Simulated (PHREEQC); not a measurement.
PHREEQC input (ion-association model, wateq4f.dat):

```
SOLUTION_SPECIES
  2 NO3- + 12 H+ + 10 e- = N2 + 6 H2O  # shut off: nitrate stays nitrate
    -log_k -100
    -delta_h 0
    -analytic -100
SOLUTION 1
  temp 5
  units mol/kgw
  pH 7 charge
  As(5) 0.0019
  Na 0.0038
  Cl 1.1024
  Fe(3) 0.0008
SOLUTION 2
  temp 5
  units mol/kgw
  pH 7 charge
  N(5) 0.77
  Si 3.4e-06
END
SELECTED_OUTPUT 1
  -reset false
  -pH true
  -pe true
  -ionic_strength true
  -water true
  -totals As Cl Fe N Na Si As(3) As(5) Fe(2) Fe(3)
    N(5) N(3) N(0) N(-3)
  -molalities H+ H3AsO4 Cl- Fe+2 NO3- Na+ H4SiO4 Fe+3 FeOH+2 FeOH+
    Fe(OH)3- FeCl+2 FeCl2+ FeCl3 H3SiO4- H2SiO4-2 NH3 O2 Fe(OH)2+ Fe(OH)3
    Fe(OH)4- Fe(OH)2 NH4+ OH- Fe2(OH)2+4 Fe3(OH)4+5 NO2- H2AsO3- HAsO3-2 AsO3-3
    H4AsO3+ H2AsO4- HAsO4-2 AsO4-3 H3AsO3 FeCl+
  -equilibrium_phases Fe(OH)3(a) SiO2(a) Scorodite Halite
PRINT
  -reset false
MIX 1
  1 1
  2 0
EQUILIBRIUM_PHASES 1
  Fe(OH)3(a) 0 0
  SiO2(a) 0 0
  Scorodite 0 0
  Halite 0 0
  O2(g) -0.68 10
END
# ... the last block is repeated for the other 10 points of share of solution B
```

Selected output (columns that matter, 11 of 11 rows; share of solution B added in front):

```
share of solution B	pH	mu	As	Cl	Fe	N	Na	Si	m_H+	m_H3AsO4	m_Cl-	m_NO3-	m_Na+	m_H4SiO4
0	0.087446	1.1018	0.0019	1.1024	0.0008	0	0.0038	0	1.0962	0.0018776	1.1013	0	0.0038	0
0.1	0.10009	1.0687	0.00171	0.99216	0.00072	0.077	0.00342	3.4e-07	1.0636	0.0016893	0.99116	0.077	0.00342	3.4e-07
0.2	0.11312	1.0356	0.00152	0.88192	0.00064	0.154	0.00304	6.8e-07	1.031	0.001501	0.88106	0.154	0.00304	6.8e-07
0.3	0.12656	1.0025	0.00133	0.77168	0.00056	0.231	0.00266	1.02e-06	0.99836	0.0013129	0.77096	0.231	0.00266	1.02e-06
0.4	0.14045	0.96935	0.00114	0.66144	0.00048	0.308	0.00228	1.36e-06	0.96574	0.0011249	0.66086	0.308	0.00228	1.36e-06
0.5	0.15481	0.93621	0.00095	0.5512	0.0004	0.385	0.0019	1.7e-06	0.93311	0.00093702	0.55075	0.385	0.0019	1.7e-06
0.6	0.16968	0.90306	0.00076	0.44096	0.00032	0.462	0.00152	2.04e-06	0.90049	0.00074927	0.44064	0.462	0.00152	2.04e-06
0.7	0.18509	0.86989	0.00057	0.33072	0.00024	0.539	0.00114	2.38e-06	0.86787	0.00056168	0.33052	0.539	0.00114	2.38e-06
0.8	0.20108	0.83667	0.00038	0.22048	0.00016	0.616	0.00076	2.72e-06	0.83525	0.00037426	0.22038	0.616	0.00076	2.72e-06
0.9	0.2177	0.8034	0.00019	0.11024	8e-05	0.693	0.00038	3.06e-06	0.80262	0.00018703	0.11021	0.693	0.00038	3.06e-06
1	0.235	0.77	0	0	0	0.77	0	3.4e-06	0.77	0	0	0.77	0	3.4e-06
```

The ionic strength reaches 1.1 mol/kgw; past about 0.7 this activity model is rough. The database's scorodite may be far more soluble than the real mineral, and it has no iron arsenate complexes; the constant wasn't checked at its source. At this temperature some constants are extrapolated from 25 °C, and those without enthalpy data are left unchanged.
